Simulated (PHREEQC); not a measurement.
PHREEQC input (ion-association model, phreeqc.dat):

```
SOLUTION 1
  temp 25
  units mmol/kgw
  pH 7 charge
  Br 6.16
  Ba 3.08
END
```

Output (species under 1e-12 mol/kgw left out):

```
Initial solution 1.

-----------------------------Solution composition------------------------------

	Elements           Molality       Moles

	Ba                3.080e-03   3.080e-03
	Br                6.160e-03   6.160e-03

----------------------------Description of solution----------------------------

                                       pH  =   6.993      Charge balance
                                       pe  =   4.000
    Specific Conductance (µS/cm,  25°C)  = 776
                        Density (g/cm³)  =   0.99784
                               Volume (L)  =   1.00308
                        Activity of water  =   1.000
                 Ionic strength (mol/kgw)  =   9.240e-03
                       Mass of water (kg)  =   1.000e+00
                 Total alkalinity (eq/kg)  =   5.577e-19
                       Temperature (°C)  =  25.00
                  Electrical balance (eq)  =   1.942e-12
 Percent error, 100*(Cat-|An|)/(Cat+|An|)  =   0.00
                               Iterations  =   4
                                  Total H  = 1.110124e+02
                                  Total O  = 5.550622e+01

----------------------------Distribution of species----------------------------

                                               Log       Log       Log    mole V
   Species          Molality    Activity  Molality  Activity     Gamma  cm³/mol

   H+              1.110e-07   1.016e-07    -6.955    -6.993    -0.038      0.00
   OH-             1.102e-07   9.957e-08    -6.958    -7.002    -0.044     -4.04
   H2O             5.551e+01   9.998e-01     1.744    -0.000     0.000     18.07
Ba            3.080e-03
   Ba+2            3.080e-03   2.069e-03    -2.511    -2.684    -0.173    -12.54
   BaOH+           7.604e-10   6.898e-10    -9.119    -9.161    -0.042     (0)
Br            6.160e-03
   Br-             6.160e-03   5.556e-03    -2.210    -2.255    -0.045     24.62

------------------------------Saturation indices-------------------------------

  Phase               SI** log IAP   log K(298 K,   1 atm)

  H2(g)           -22.03    -25.14   -3.10  H2
  H2O(g)           -1.50     -0.00    1.50  H2O
  O2(g)           -39.22    -42.11   -2.89  O2

**For a gas, SI = log10(fugacity). Fugacity = pressure * phi / 1 atm.
  For ideal gases, phi = 1.
```

Precipitation was switched off in this run. Rows of some solids may be left out of the saturation table. The pe isn't typed and stays at its default of 4, so the indices of metals, sulfur and redox gases mean little.
